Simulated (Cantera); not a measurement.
A Cantera script and what it prints.

```python
import numpy as np
import cantera as ct

gas_names = [...]  # 113 gases of nasa_gas.yaml made of C, F, H, Si
cond_names = """
    C(gr) C6H6(L) C7H8(L) C8H18(L),n-octa Si(cr) Si(L) SiC(b)
""".split()


# ... load() reads the species with a 1 bar reference pressure and builds the phases ...
atoms = {
    'SiF4': {'Si': 1, 'F': 4},
    'C3H8': {'C': 3, 'H': 8},
    'H2': {'H': 2},
    'C2H2': {'C': 2, 'H': 2},
}
top_T = {'C(gr)': 4500, 'SiC(b)': 3050}  # K; cautious upper limits of use, not melting points


# ... equilibrate(T, P, feed) seeds the gas with the atoms and calls Mixture.equilibrate('TP', solver="gibbs", rtol=1e-10, max_steps=50000) ...
results = []
P = 1000  # Pa
for T in [1173, 1323, 1473, 1623, 1773, 1923, 2073, 2223, 2373, 2523, 2673]:
    for m in [0.033, 0.04, 0.049, 0.059, 0.072, 0.087, 0.11, 0.13, 0.16, 0.19, 0.23, 0.28, 0.34]:
        feed = {'SiF4': 1, 'C3H8': 0.017, 'H2': 1400, 'C2H2': m}  # mol
        mix = equilibrate(T, P, feed)
        results.append((T, P, feed, dict(zip(mix.species_names, mix.species_moles))))

for T, P, feed, n in results:
    print(f"{T:7g} {feed['C2H2']:10.4g}  " + (" + ".join(c for c in cond_names if n.get(c, 0) > 1e-12) or "gas only"))
```

Output:

```
   1173      0.033  SiC(b)
   1173       0.04  SiC(b)
   1173      0.049  SiC(b)
   1173      0.059  SiC(b)
   1173      0.072  SiC(b)
   1173      0.087  SiC(b)
   1173       0.11  SiC(b)
   1173       0.13  SiC(b)
   1173       0.16  SiC(b)
   1173       0.19  SiC(b)
   1173       0.23  C(gr) + SiC(b)
   1173       0.28  C(gr) + SiC(b)
   1173       0.34  C(gr) + SiC(b)
   1323      0.033  SiC(b)
   1323       0.04  SiC(b)
   1323      0.049  SiC(b)
   1323      0.059  SiC(b)
   1323      0.072  SiC(b)
   1323      0.087  SiC(b)
   1323       0.11  SiC(b)
   1323       0.13  SiC(b)
   1323       0.16  SiC(b)
   1323       0.19  SiC(b)
   1323       0.23  SiC(b)
   1323       0.28  SiC(b)
   1323       0.34  C(gr) + SiC(b)
   1473      0.033  SiC(b)
   1473       0.04  SiC(b)
   1473      0.049  SiC(b)
   1473      0.059  SiC(b)
   1473      0.072  SiC(b)
   1473      0.087  SiC(b)
   1473       0.11  SiC(b)
   1473       0.13  SiC(b)
   1473       0.16  SiC(b)
   1473       0.19  SiC(b)
   1473       0.23  SiC(b)
   1473       0.28  SiC(b)
   1473       0.34  SiC(b)
   1623      0.033  SiC(b)
   1623       0.04  SiC(b)
   1623      0.049  SiC(b)
   1623      0.059  SiC(b)
   1623      0.072  SiC(b)
   1623      0.087  SiC(b)
   1623       0.11  SiC(b)
   1623       0.13  SiC(b)
   1623       0.16  SiC(b)
   1623       0.19  SiC(b)
   1623       0.23  SiC(b)
   1623       0.28  SiC(b)
   1623       0.34  SiC(b)
   1773      0.033  SiC(b)
   1773       0.04  SiC(b)
   1773      0.049  SiC(b)
   1773      0.059  SiC(b)
   1773      0.072  SiC(b)
   1773      0.087  SiC(b)
   1773       0.11  SiC(b)
   1773       0.13  SiC(b)
   1773       0.16  SiC(b)
   1773       0.19  SiC(b)
   1773       0.23  SiC(b)
   1773       0.28  SiC(b)
   1773       0.34  SiC(b)
   1923      0.033  SiC(b)
   1923       0.04  SiC(b)
   1923      0.049  SiC(b)
   1923      0.059  SiC(b)
   1923      0.072  SiC(b)
   1923      0.087  SiC(b)
   1923       0.11  SiC(b)
   1923       0.13  SiC(b)
   1923       0.16  SiC(b)
   1923       0.19  SiC(b)
   1923       0.23  SiC(b)
   1923       0.28  SiC(b)
   1923       0.34  SiC(b)
   2073      0.033  gas only
   2073       0.04  gas only
   2073      0.049  gas only
   2073      0.059  gas only
   2073      0.072  gas only
   2073      0.087  gas only
   2073       0.11  gas only
   2073       0.13  gas only
   2073       0.16  gas only
   2073       0.19  gas only
   2073       0.23  gas only
   2073       0.28  gas only
   2073       0.34  gas only
   2223      0.033  gas only
   2223       0.04  gas only
   2223      0.049  gas only
   2223      0.059  gas only
   2223      0.072  gas only
   2223      0.087  gas only
   2223       0.11  gas only
   2223       0.13  gas only
   2223       0.16  gas only
   2223       0.19  gas only
   2223       0.23  gas only
   2223       0.28  gas only
   2223       0.34  gas only
   2373      0.033  gas only
   2373       0.04  gas only
   2373      0.049  gas only
   2373      0.059  gas only
   2373      0.072  gas only
   2373      0.087  gas only
   2373       0.11  gas only
   2373       0.13  gas only
   2373       0.16  gas only
   2373       0.19  gas only
   2373       0.23  gas only
   2373       0.28  gas only
   2373       0.34  gas only
   2523      0.033  gas only
   2523       0.04  gas only
   2523      0.049  gas only
   2523      0.059  gas only
   2523      0.072  gas only
   2523      0.087  gas only
   2523       0.11  gas only
   2523       0.13  gas only
   2523       0.16  gas only
   2523       0.19  gas only
   2523       0.23  gas only
   2523       0.28  gas only
   2523       0.34  gas only
   2673      0.033  gas only
   2673       0.04  gas only
   2673      0.049  gas only
   2673      0.059  gas only
   2673      0.072  gas only
   2673      0.087  gas only
   2673       0.11  gas only
   2673       0.13  gas only
   2673       0.16  gas only
   2673       0.19  gas only
   2673       0.23  gas only
   2673       0.28  gas only
   2673       0.34  gas only
```

Method: chemical equilibrium by Gibbs-energy minimisation in Cantera with the NASA 1993 tables (ideal gas, pure condensed phases). The tables' values for SiF2, SiF3 are old estimates.
